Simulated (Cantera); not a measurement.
**Premixed flame**

A freely propagating, adiabatic, planar premixed flame of 6.70 % C2H6, 19.6 % O2, 73.7 % N2, equivalence ratio 1.2, unburnt at 450 K and 1.00 bar; multicomponent transport, grid criteria slope 0.08 and curve 0.16, no radiation.

Computed with Cantera and GRI-Mech 3.0 (53 species, 325 reactions). Burning velocities carry a grid error of a few per cent, more on coarse grids.

```tsv
z (mm)	T (K)	u (m/s)	x C2H6	x O2	x NO	x C2H	x CH2O	x CO2
-0.984	450	0.807	0.0669	0.195	<1e-8	<1e-8	9.32e-8	1.61e-7
-0.656	452	0.814	0.0667	0.195	<1e-8	<1e-8	2.23e-6	3.99e-6
-0.492	460	0.830	0.0664	0.193	1.75e-8	<1e-8	1.26e-5	2.30e-5
-0.328	530	0.968	0.0646	0.186	2.14e-7	<1e-8	0.000175	0.000342
-0.164	979	1.84	0.0457	0.144	3.90e-6	<1e-8	0.00180	0.00478
-0.0820	1413	2.73	0.0193	0.0993	9.98e-6	5.64e-8	0.00211	0.0124
0	1803	3.56	0.00128	0.0508	2.00e-5	2.84e-6	0.000776	0.0248
0.0820	1976	3.91	5.25e-6	0.0225	3.47e-5	3.33e-6	0.000124	0.0386
0.164	2023	3.99	<1e-8	0.0119	4.65e-5	4.19e-7	1.06e-5	0.0497
0.328	2058	4.04	<1e-8	0.00669	5.63e-5	<1e-8	4.75e-8	0.0608
0.656	2098	4.10	<1e-8	0.00495	6.25e-5	<1e-8	<1e-8	0.0658
1.31	2148	4.18	<1e-8	0.00359	6.99e-5	<1e-8	<1e-8	0.0674
2.62	2198	4.27	<1e-8	0.00224	8.00e-5	<1e-8	<1e-8	0.0686
```
x: mole fraction of selected species; z is measured from the peak of heat release.

```json
{
  "laminar_burning_velocity": "80.6 cm/s",
  "thermal_thickness": "0.328 mm",
  "peak x(C2H)": "4.67e-6",
  "peak x(CH2O)": "0.00227",
  "grid_points": "145"
}
```
